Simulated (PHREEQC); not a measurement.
Part of a PHREEQC output (ion-association model, wateq4f.dat) (species under 1e-09 mol/kgw left out):

```
Initial solution 1.

-----------------------------Solution composition------------------------------

	Elements           Molality       Moles

	Cl                1.892e-01   1.892e-01
	Cu(2)             4.600e-03   4.600e-03
	K                 1.800e-01   1.800e-01

----------------------------Description of solution----------------------------

                                       pH  =   5.136      Charge balance
                                       pe  =   4.000
                        Activity of water  =   0.994
                 Ionic strength (mol/kgw)  =   1.927e-01
                       Mass of water (kg)  =   1.000e+00
                 Total alkalinity (eq/kg)  =   1.144e-11
                       Temperature (°C)  =  20.00
                  Electrical balance (eq)  =   1.966e-11
 Percent error, 100*(Cat-|An|)/(Cat+|An|)  =   0.00
                               Iterations  =   9
                                  Total H  = 1.110125e+02
                                  Total O  = 5.550623e+01

----------------------------Distribution of species----------------------------

                                               Log       Log       Log    mole V
   Species          Molality    Activity  Molality  Activity     Gamma  cm³/mol

   H+              9.135e-06   7.310e-06    -5.039    -5.136    -0.097      0.00
   OH-             1.296e-09   9.228e-10    -8.887    -9.035    -0.148     (0)
   H2O             5.551e+01   9.937e-01     1.744    -0.003     0.000     18.05
Cl            1.892e-01
   Cl-             1.886e-01   1.352e-01    -0.724    -0.869    -0.145     (0)
   CuCl+           5.286e-04   3.821e-04    -3.277    -3.418    -0.141     (0)
   CuCl2           2.511e-05   2.625e-05    -4.600    -4.581     0.019     (0)
   CuCl3-          1.591e-08   1.150e-08    -7.798    -7.939    -0.141     (0)
Cu(2)         4.600e-03
   Cu+2            4.038e-03   1.347e-03    -2.394    -2.870    -0.477     (0)
   CuCl+           5.286e-04   3.821e-04    -3.277    -3.418    -0.141     (0)
   CuCl2           2.511e-05   2.625e-05    -4.600    -4.581     0.019     (0)
   Cu2(OH)2+2      2.802e-06   8.859e-07    -5.552    -6.053    -0.500     (0)
   CuOH+           2.533e-06   1.831e-06    -5.596    -5.737    -0.141     (0)
   Cu(OH)2         4.975e-07   5.201e-07    -6.303    -6.284     0.019     (0)
   CuCl3-          1.591e-08   1.150e-08    -7.798    -7.939    -0.141     (0)
K             1.800e-01
   K+              1.800e-01   1.290e-01    -0.745    -0.889    -0.145     (0)

------------------------------Saturation indices-------------------------------

  Phase               SI** log IAP   log K(293 K,   1 atm)

  Atacamite         1.22      8.79    7.57  Cu2(OH)3Cl
  Cu(OH)2          -1.43      7.40    8.83  Cu(OH)2
  H2(g)           -18.27    -21.40   -3.13  H2
  H2O(g)           -1.64     -0.00    1.64  H2O
  Melanothallite   -8.49     -4.61    3.88  CuCl2
  O2(g)           -48.37    -51.23   -2.85  O2
  Tenorite         -0.41      7.40    7.81  CuO

**For a gas, SI = log10(fugacity). Fugacity = pressure * phi / 1 atm.
  For ideal gases, phi = 1.
```

### Question
What share of the Cu does its main species hold, and what mean charge does dissolved Cu carry?

### Answer
Cu+2 holds 88 % of the Cu; over all its species the charge per Cu is 1.87.

Precipitation was switched off in this run. The solution is supersaturated, for example in Atacamite, so a real one may precipitate; this is no full list. Complexes and solids missing from the database can't appear. Rows of some solids may be left out of the saturation table. The pe isn't typed and stays at its default of 4, so the indices of metals, sulfur and redox gases mean little.
